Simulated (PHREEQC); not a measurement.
PHREEQC input (ion-association model, phreeqc.dat):

```
SOLUTION 1
  temp 25
  units mmol/kgw
  pH 7 charge
  N(5) 18.6
  Mg 9.3
END
```

Output (species under 1e-10 mol/kgw left out):

```
Initial solution 1.

-----------------------------Solution composition------------------------------

	Elements           Molality       Moles

	Mg                9.300e-03   9.300e-03
	N(5)              1.860e-02   1.860e-02

----------------------------Description of solution----------------------------

                                       pH  =   6.766      Charge balance
                                       pe  =   4.000
    Specific Conductance (µS/cm,  25°C)  = 1980
                        Density (g/cm³)  =   0.99807
                               Volume (L)  =   1.00332
                        Activity of water  =   1.000
                 Ionic strength (mol/kgw)  =   2.790e-02
                       Mass of water (kg)  =   1.000e+00
                 Total alkalinity (eq/kg)  =  -7.957e-19
                       Temperature (°C)  =  25.00
                  Electrical balance (eq)  =   1.306e-17
 Percent error, 100*(Cat-|An|)/(Cat+|An|)  =   0.00
                               Iterations  =   4
                                  Total H  = 1.110124e+02
                                  Total O  = 5.556202e+01

----------------------------Distribution of species----------------------------

                                               Log       Log       Log    mole V
   Species          Molality    Activity  Molality  Activity     Gamma  cm³/mol

   H+              1.956e-07   1.715e-07    -6.709    -6.766    -0.057      0.00
   OH-             6.953e-08   5.898e-08    -7.158    -7.229    -0.071     -3.95
   H2O             5.551e+01   9.995e-01     1.744    -0.000     0.000     18.07
Mg            9.300e-03
   Mg+2            9.300e-03   5.156e-03    -2.032    -2.288    -0.256    -21.44
   MgOH+           1.261e-07   1.091e-07    -6.899    -6.962    -0.063     (0)
N(5)          1.860e-02
   NO3-            1.860e-02   1.572e-02    -1.730    -1.804    -0.073     29.62

------------------------------Saturation indices-------------------------------

  Phase               SI** log IAP   log K(298 K,   1 atm)

  H2(g)           -21.58    -24.68   -3.10  H2
  H2O(g)           -1.50     -0.00    1.50  H2O
  O2(g)           -40.13    -43.02   -2.89  O2

**For a gas, SI = log10(fugacity). Fugacity = pressure * phi / 1 atm.
  For ideal gases, phi = 1.
```

Precipitation was switched off in this run. Rows of some solids may be left out of the saturation table. The pe isn't typed and stays at its default of 4, so the indices of metals, sulfur and redox gases mean little.
